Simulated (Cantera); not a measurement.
# Dilute partial oxidation

An isothermal, constant-pressure homogeneous reactor starts with 0.555 % C₂H₆, 2.05 % O₂, 97.4 % N₂, at 1498 K and 3750 Torr.

Model: GRI-Mech 3.0 (53 species, 325 reactions), integrated in Cantera. The temperature is held fixed by assumption; the heat of reaction is taken as removed at once.

```json
[
 {"t (s)": "6.00e-6", "x C₂H₆": "0.00550", "x O₂": "0.0204", "x H₂O": "4.24e-6", "x HCN": "<1e-12", "x CH₄": "3.19e-6", "x NO₂": "<1e-12"},
 {"t (s)": "2.44e-5", "x C₂H₆": "0.00418", "x O₂": "0.0201", "x H₂O": "0.000470", "x HCN": "1.16e-9", "x CH₄": "8.23e-5", "x NO₂": "5.13e-12"},
 {"t (s)": "9.91e-5", "x C₂H₆": "7.04e-6", "x O₂": "0.0106", "x H₂O": "0.00931", "x HCN": "7.18e-7", "x CH₄": "0.000533", "x NO₂": "5.18e-10"},
 {"t (s)": "0.000403", "x C₂H₆": "<1e-12", "x O₂": "0.00252", "x H₂O": "0.0159", "x HCN": "1.38e-8", "x CH₄": "<1e-12", "x NO₂": "4.92e-9"},
 {"t (s)": "0.00164", "x C₂H₆": "<1e-12", "x O₂": "0.00131", "x H₂O": "0.0164", "x HCN": "4.18e-10", "x CH₄": "<1e-12", "x NO₂": "8.56e-9"},
 {"t (s)": "0.00665", "x C₂H₆": "<1e-12", "x O₂": "0.00105", "x H₂O": "0.0166", "x HCN": "3.39e-11", "x CH₄": "<1e-12", "x NO₂": "1.77e-8"},
 {"t (s)": "0.0270", "x C₂H₆": "<1e-12", "x O₂": "0.00102", "x H₂O": "0.0166", "x HCN": "3.77e-12", "x CH₄": "<1e-12", "x NO₂": "1.69e-8"},
 {"t (s)": "0.110", "x C₂H₆": "<1e-12", "x O₂": "0.00102", "x H₂O": "0.0166", "x HCN": "<1e-12", "x CH₄": "<1e-12", "x NO₂": "6.77e-9"},
 {"t (s)": "0.447", "x C₂H₆": "<1e-12", "x O₂": "0.00102", "x H₂O": "0.0166", "x HCN": "<1e-12", "x CH₄": "<1e-12", "x NO₂": "5.05e-9"},
 {"t (s)": "1.82", "x C₂H₆": "<1e-12", "x O₂": "0.00102", "x H₂O": "0.0166", "x HCN": "<1e-12", "x CH₄": "<1e-12", "x NO₂": "5.05e-9"},
 {"t (s)": "7.38", "x C₂H₆": "<1e-12", "x O₂": "0.00102", "x H₂O": "0.0166", "x HCN": "<1e-12", "x CH₄": "<1e-12", "x NO₂": "5.07e-9"},
 {"t (s)": "30.0", "x C₂H₆": "<1e-12", "x O₂": "0.00102", "x H₂O": "0.0166", "x HCN": "<1e-12", "x CH₄": "<1e-12", "x NO₂": "5.18e-9"}
]
```
x: mole fraction; the columns are a selection and need not sum to one.

Equilibrium at this temperature and pressure: C₂H₆ <1e-12, O₂ 0.000973, H₂O 0.0166, HCN <1e-12, CH₄ <1e-12, NO₂ 7.52e-8 (gas phase only).
